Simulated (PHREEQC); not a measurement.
2.6 g of hydrous ferric oxide (600 m²/g; 0.2 weak and 0.005 strong sites per Fe, Dzombak-Morel constants, diffuse double layer) in 1 kg of water with 0.01 mol/kgw of an inert sodium salt and 0.021 mmol/kgw Na2SO4 and 1.1 mmol/kgw ZnCl2, at 25 °C; the pH is set by adding NaOH or the inert anion's acid. O2 is buffered at 0.21 atm. No CO2 enters from the air. Precipitation was switched off in this run.

Base run: PHREEQC, ion-association model, wateq4f.dat. Each further column changes one thing. The table gives Zn sorbed (%).

| pH | base | no electrostatic term (-no_edl) | background salt from 0.01 to 0.001 mol/kgw | oxide from 2.6 to 13 g/kgw | 0.022 mol/kgw CdCl2 added |
|---|---|---|---|---|---|
| 4 | 0.3 | 0.5 | 0.3 | 1.5 | 0.3 |
| 4.5 | 2.0 | 3.5 | 1.9 | 9.4 | 1.5 |
| 5.5 | 16.0 | ___ | ___ | 61.6 | 8.2 |
| 6 | 35.0 | 67.3 | ___ | 86.1 | ___ |
| 6.5 | 70.5 | 94.3 | ___ | 97.6 | 51.3 |
| 7.5 | 99.0 | 99.9 | 99.1 | 100.0 | 72.2 |
| 8 | 99.9 | 100.0 | 99.9 | 100.0 | 72.9 |
| 8.5 | 100.0 | 100.0 | 100.0 | 100.0 | ___ |
| 9.5 | 100.0 | 99.7 | 100.0 | 100.0 | 9.4 |
| 10 | 100.0 | 97.2 | 100.0 | 100.0 | 1.9 |
| 10.5 | 100.0 | ___ | 100.0 | 100.0 | 0.5 |
| 11.5 | 99.8 | 11.5 | 99.9 | 100.0 | 0.0 |
| 12 | 98.4 | 1.6 | 99.0 | 99.9 | 0.0 |

**Question.** Complete the blanks.

**Answer.** 
- 5.5, no electrostatic term (-no_edl): 26.3
- 5.5, background salt from 0.01 to 0.001 mol/kgw: 15.5
- 6, background salt from 0.01 to 0.001 mol/kgw: 33.9
- 6, 0.022 mol/kgw CdCl2 added: 25.4
- 6.5, background salt from 0.01 to 0.001 mol/kgw: 69.6
- 8.5, 0.022 mol/kgw CdCl2 added: 64.8
- 10.5, no electrostatic term (-no_edl): 78.8

 In at least one series the solution becomes supersaturated in solids that the run did not let form, among them Zn(OH)2-e, Zn5(OH)8Cl2.
